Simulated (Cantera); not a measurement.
## Premixed flame

A freely propagating, adiabatic, planar premixed flame of C₂H₄ : O₂ : N₂ = 1 : 2.5 : 9.4 (molar parts), unburnt at 350 K and 5.00 bar; mixture-averaged transport, grid criteria slope 0.08 and curve 0.16, no radiation.

Computed with Cantera and GRI-Mech 3.0 (53 species, 325 reactions). GRI-Mech 3.0 was tuned for natural gas; its chemistry of ethylene as a main component is partial and can be far from experiment. Burning velocities carry a grid error of a few per cent, more on coarse grids.

```
z (mm)   T (K)  u (m/s)    x C₂H₄     x O₂      x NO      x OH    x C₂H     x H₂O
-------  -----  -------  --------  -------  --------  --------  -------  --------
-0.165     350    0.862    0.0775    0.194     <1e-8     <1e-8    <1e-8   6.78e-6
-0.110     351    0.864    0.0774    0.193     <1e-8     <1e-8    <1e-8   6.51e-5
-0.0823    353    0.871    0.0773    0.193     <1e-8     <1e-8    <1e-8  0.000279
-0.0548    377    0.936    0.0765    0.191   1.96e-8   9.37e-8    <1e-8   0.00250
-0.0274    724     1.83    0.0645    0.163   1.02e-6   3.78e-5    <1e-8    0.0283
-0.0137   1203     3.10    0.0408    0.120   4.79e-6  0.000416  3.90e-8    0.0604
0         1658     4.35    0.0143   0.0731   1.17e-5   0.00142  2.39e-6    0.0916
0.0137    1937     5.12   0.00221   0.0405   2.35e-5   0.00336  8.90e-6     0.111
0.0274    2064     5.45  0.000155   0.0230   3.81e-5   0.00557  4.51e-6     0.119
0.0548    2150     5.63   2.49e-7   0.0109   5.75e-5   0.00742  7.83e-8     0.122
0.110     2228     5.79     <1e-8  0.00606   7.19e-5   0.00712    <1e-8     0.122
0.219     2301     5.95     <1e-8  0.00363   8.54e-5   0.00585    <1e-8     0.126
0.439     2359     6.08     <1e-8  0.00188  0.000100   0.00429    <1e-8     0.129
```
x: mole fraction of selected species; z is measured from the peak of heat release.

```json
{
 "laminar_burning_velocity": "86.1 cm/s",
 "thermal_thickness": "0.0548 mm",
 "peak x(OH)": "0.00750",
 "peak x(C₂H)": "8.99e-6",
 "grid_points": "152"
}
```
